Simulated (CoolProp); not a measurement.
CHF3 (R23) at 293.15 K and 6.11 MPa flows at 0.15 m/s in a round tube of 4.6 mm bore and 45 µm roughness, fully developed (64/Re and Nu = 3.66 if laminar; Colebrook and Gnielinski if turbulent). Each further row changes one setting.

Values from CoolProp's reference Helmholtz-energy equation of state, Penoncello 2003.

| case | Reynolds number | Darcy friction factor | pressure drop (Pa/m) | heat-transfer coefficient (W/(m² K)) | mass flow (kg/h) |
|---|---|---|---|---|---|
| as stated | … | 0.0436 | … | 848 | 8.30 |
| velocity 0.3 m/s | 17400 | … | … | … | … |
| diameter 9.2 mm | 17400 | … | 39.4 | 754 | … |

### Question
Fill in the missing entries.

### Answer

- as stated, Reynolds number: 8680
- as stated, pressure drop (Pa/m): 98.6
- velocity 0.3 m/s, Darcy friction factor: 0.0409
- velocity 0.3 m/s, pressure drop (Pa/m): 370
- velocity 0.3 m/s, heat-transfer coefficient (W/(m² K)): 1710
- velocity 0.3 m/s, mass flow (kg/h): 16.6
- diameter 9.2 mm, Darcy friction factor: 0.0348
- diameter 9.2 mm, mass flow (kg/h): 33.2

Viscosity comes from a separate model (Shan 2000). Thermal conductivity comes from a separate model (Shan 2000).
